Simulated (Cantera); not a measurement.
Cantera run, input and output.

```python
import numpy as np
import cantera as ct

gas = ct.Solution("gri30.yaml")
gas.TPX = 800, 1000000, {'C2H6': 1, 'O2': 4.79, 'N2': 27.3}
inlet = ct.Reservoir(gas, clone=True)
gas.equilibrate("HP")  # start burning
reactor = ct.IdealGasConstPressureReactor(gas, energy="on", clone=False)
exhaust = ct.Reservoir(gas, clone=True)
tau = [0.12, 0.064, 0.034, 0.018, 0.0094, 0.005, 0.0026, 0.0014, 0.00073, 0.00039, 0.00021, 0.00011, 5.7e-05][0]
for a, b in ((inlet, reactor), (reactor, exhaust)):
    ct.MassFlowController(a, b, mdot=lambda t: reactor.mass / tau)
net = ct.ReactorNet([reactor])
show = ['C2H6', 'O2', 'C2H', 'OH', 'C2H2', 'CH2O', 'CH3']

rows = []
print(f"{'tau/s':>10s}{'T/K':>9s}" + "".join(f"{s:>11s}" for s in show))
for tau in [0.12, 0.064, 0.034, 0.018, 0.0094, 0.005, 0.0026, 0.0014, 0.00073, 0.00039, 0.00021, 0.00011, 5.7e-05]:
    net.initial_time = 0.0
    net.advance(30 * tau)
    before = gas.X
    net.advance(40 * tau)
    drift = np.max(np.abs(gas.X - before) / (gas.X + 1e-9))
    rows.append([gas.T, *gas[show].X, drift])
    print(f"{tau:10.3e}{gas.T:9.1f}" + "".join(f"{x:11.3e}" for x in gas[show].X))
```

It prints:

```
     tau/s      T/K       C2H6         O2        C2H         OH       C2H2       CH2O        CH3
 1.200e-01   1954.0  1.523e-07  3.823e-02  6.951e-10  6.115e-04  7.344e-07  9.966e-08  1.870e-07
 6.400e-02   1953.6  2.744e-07  3.827e-02  1.255e-09  6.461e-04  1.256e-06  1.730e-07  3.196e-07
 3.400e-02   1952.8  4.858e-07  3.831e-02  2.225e-09  7.012e-04  2.056e-06  2.902e-07  5.231e-07
 1.800e-02   1951.5  8.415e-07  3.836e-02  3.845e-09  7.837e-04  3.187e-06  4.694e-07  8.161e-07
 9.400e-03   1949.3  1.437e-06  3.843e-02  6.491e-09  9.008e-04  4.700e-06  7.430e-07  1.230e-06
 5.000e-03   1946.2  2.365e-06  3.854e-02  1.041e-08  1.049e-03  6.515e-06  1.144e-06  1.790e-06
 2.600e-03   1941.4  3.897e-06  3.872e-02  1.631e-08  1.238e-03  8.737e-06  1.793e-06  2.640e-06
 1.400e-03   1934.9  6.190e-06  3.899e-02  2.398e-08  1.447e-03  1.113e-05  2.797e-06  3.898e-06
 7.300e-04   1925.0  1.004e-05  3.944e-02  3.435e-08  1.691e-03  1.393e-05  4.610e-06  6.124e-06
 3.900e-04   1911.3  1.609e-05  4.011e-02  4.623e-08  1.933e-03  1.689e-05  7.739e-06  9.932e-06
 2.100e-04   1891.9  2.614e-05  4.115e-02  5.889e-08  2.146e-03  2.021e-05  1.339e-05  1.678e-05
 1.100e-04   1862.3  4.551e-05  4.292e-02  7.167e-08  2.279e-03  2.474e-05  2.485e-05  3.057e-05
 5.700e-05   1813.5  9.078e-05  4.621e-02  8.242e-08  2.163e-03  3.363e-05  5.115e-05  6.205e-05
```

Detailed kinetics in Cantera: GRI-Mech 3.0 (53 species, 325 reactions).
